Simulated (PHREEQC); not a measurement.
A made-up water analysis in mmol/kgw, 25 °C, pH 2.39, pe 10.7:

```tsv
constituent	mmol/kgw
Na	3.83
K	1.39
Ca	4.91
Mg	1.57
Cl	5.15
S(6)	30.9
Cd	0.0142
```

Valence states are taken as typed.

Model: ion-association model, wateq4f.dat, run in PHREEQC.

### Question
Give the saturation index SI = log(IAP/K) of Epsomite (MgSO4:7H2O), Mirabilite (Na2SO4:10H2O), Gypsum (CaSO4:2H2O), before anything precipitates. Which could form?

### Answer
Epsomite -3.32; Mirabilite -5.95; Gypsum -0.36. All of them are undersaturated. (pH 2.39.)

A positive SI says that a solid can form, not how fast.
